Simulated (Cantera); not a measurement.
Input: 1 mol TiN, 7.8 mol Cl₂, a varied amount of H₂, at 1330 Pa.

Cantera equilibrium calculation (NASA polynomials, part measured and part estimated; ideal gas, pure solids and liquids). Candidate condensed phases: NH₄Cl, Ti, TiCl₂, TiCl₃, TiCl₄, TiN; 17 gas species. The tables' values for TiCl₂ are old estimates. TiN: taken at fixed stoichiometry. Kinetics and transport are ignored.

Question: What condenses at these points (T in K, n(H₂) in mol): (1623, 36); (1548, 12); (1848, 1.2); (1998, 12); (2073, 1.2)?

Answer: 
| T (K) | n(H₂) in mol | condensed phases | Ti condensed (%) |
|---|---|---|---|
| 1623 | 36 | TiN | 2.7 |
| 1548 | 12 | gas only | 0.0 |
| 1848 | 1.2 | gas only | 0.0 |
| 1998 | 12 | gas only | 0.0 |
| 2073 | 1.2 | gas only | 0.0 |
